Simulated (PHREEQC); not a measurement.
Part of a PHREEQC output (ion-association model, wateq4f.dat) (species under 1e-09 mol/kgw left out):

```
Initial solution 1.

-----------------------------Solution composition------------------------------

	Elements           Molality       Moles

	B                 2.200e-04   2.200e-04
	Cl                1.200e-04   1.200e-04
	S(6)              7.300e-03   7.300e-03
	Zn                7.300e-03   7.300e-03

----------------------------Description of solution----------------------------

                                       pH  =   4.082      Charge balance
                                       pe  =   4.000
                        Activity of water  =   1.000
                 Ionic strength (mol/kgw)  =   2.066e-02
                       Mass of water (kg)  =   1.000e+00
                 Total alkalinity (eq/kg)  =  -1.200e-04
                       Temperature (°C)  =  25.00
                  Electrical balance (eq)  =   1.695e-12
 Percent error, 100*(Cat-|An|)/(Cat+|An|)  =   0.00
                               Iterations  =   8
                                  Total H  = 1.110132e+02
                                  Total O  = 5.553608e+01

----------------------------Distribution of species----------------------------

                                               Log       Log       Log    mole V
   Species          Molality    Activity  Molality  Activity     Gamma  cm³/mol

   H+              9.314e-05   8.273e-05    -4.031    -4.082    -0.051      0.00
   H2O             5.551e+01   9.998e-01     1.744    -0.000     0.000     18.07
B             2.200e-04
   H3BO3           2.200e-04   2.210e-04    -3.658    -3.656     0.002     (0)
   H2BO3-          1.788e-09   1.537e-09    -8.748    -8.813    -0.066     (0)
Cl            1.200e-04
   Cl-             1.190e-04   1.030e-04    -3.924    -3.987    -0.063     (0)
   ZnCl+           9.723e-07   8.436e-07    -6.012    -6.074    -0.062     (0)
S(6)          7.300e-03
   SO4-2           5.035e-03   2.911e-03    -2.298    -2.536    -0.238     (0)
   ZnSO4           2.065e-03   2.075e-03    -2.685    -2.683     0.002     (0)
   Zn(SO4)2-2      8.606e-05   4.910e-05    -4.065    -4.309    -0.244     (0)
   HSO4-           2.691e-05   2.341e-05    -4.570    -4.631    -0.060     (0)
Zn            7.300e-03
   Zn+2            5.147e-03   3.042e-03    -2.288    -2.517    -0.228     (0)
   ZnSO4           2.065e-03   2.075e-03    -2.685    -2.683     0.002     (0)
   Zn(SO4)2-2      8.606e-05   4.910e-05    -4.065    -4.309    -0.244     (0)
   ZnCl+           9.723e-07   8.436e-07    -6.012    -6.074    -0.062     (0)
   ZnOH+           4.637e-08   4.030e-08    -7.334    -7.395    -0.061     (0)

------------------------------Saturation indices-------------------------------

  Phase               SI** log IAP   log K(298 K,   1 atm)

  Bianchite        -3.29     -5.05   -1.76  ZnSO4:6H2O
  Goslarite        -3.09     -5.05   -1.96  ZnSO4:7H2O
  H2(g)           -16.16    -19.31   -3.15  H2
  H2O(g)           -1.51     -0.00    1.51  H2O
  O2(g)           -50.86    -53.75   -2.89  O2
  Zincite(c)       -5.49      5.65   11.14  ZnO
  Zincosite        -8.06     -5.05    3.01  ZnSO4
  Zn(OH)2-a        -6.80      5.65   12.45  Zn(OH)2
  Zn(OH)2-b        -6.10      5.65   11.75  Zn(OH)2
  Zn(OH)2-c        -6.55      5.65   12.20  Zn(OH)2
  Zn(OH)2-e        -5.85      5.65   11.50  Zn(OH)2
  Zn(OH)2-g        -6.06      5.65   11.71  Zn(OH)2
  Zn2(OH)2SO4      -6.91      0.59    7.50  Zn2(OH)2SO4
  Zn2(OH)3Cl      -11.97      3.23   15.20  Zn2(OH)3Cl
  Zn3O(SO4)2      -23.48     -4.46   19.02  ZnO:2ZnSO4
  Zn4(OH)6SO4     -16.51     11.89   28.40  Zn4(OH)6SO4
  Zn5(OH)8Cl2     -26.40     12.10   38.50  Zn5(OH)8Cl2
  ZnCl2           -17.52    -10.49    7.03  ZnCl2
  ZnMetal         -36.27    -10.52   25.76  Zn
  ZnO(a)           -5.66      5.65   11.31  ZnO
  ZnSO4:H2O        -4.48     -5.05   -0.57  ZnSO4:H2O

**For a gas, SI = log10(fugacity). Fugacity = pressure * phi / 1 atm.
  For ideal gases, phi = 1.
```

**Question.** What share of the S does its main species hold, and what mean charge does dissolved S carry?

**Answer.** SO4-2 holds 69 % of the S; over all its species the charge per S is -1.41.

No solid was allowed to form. Complexes and solids missing from the database can't appear. Rows of some solids may be left out of the saturation table. The pe isn't typed and stays at its default of 4, so the indices of metals, sulfur and redox gases mean little.
